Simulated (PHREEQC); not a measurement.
0.073 g of hydrous ferric oxide (600 m²/g; 0.2 weak and 0.005 strong sites per Fe, Dzombak-Morel constants, diffuse double layer) in 1 kg of water with 0.001 mol/kgw of an inert sodium salt and 2.2e-06 mol MnCl2, 3.7e-05 mol CuCl2 and 3e-05 mol Na2SO4, at 25 °C; the pH is set by adding NaOH or the inert anion's acid. The system is closed to oxygen. No CO2 enters from the air. Precipitation was switched off in this run.

Model: ion-association model, wateq4f.dat, run in PHREEQC.

```tsv
pH	Mn sorbed (%)	Cu sorbed (%)	S sorbed (%)	surface charge σ (C/m²)
3	0.0	0.0	100.0	0.171
4	0.0	0.9	99.9	0.076
5	0.0	17.6	96.7	0.031
6	0.1	82.5	71.3	0.016
7	1.8	98.1	22.8	0.009
8	50.4	97.9	0.7	0.003
9	98.8	97.6	0.0	-0.002
10	100.0	97.2	0.0	-0.009
11	100.0	95.9	0.0	-0.034
```

Along this series the solution becomes supersaturated in solids that the run did not let form, among them Tenorite. The database's constant for dissolved Cu(OH)2 is higher than later reviews accept. The oxide is taken as insoluble; below pH 4 it would dissolve.
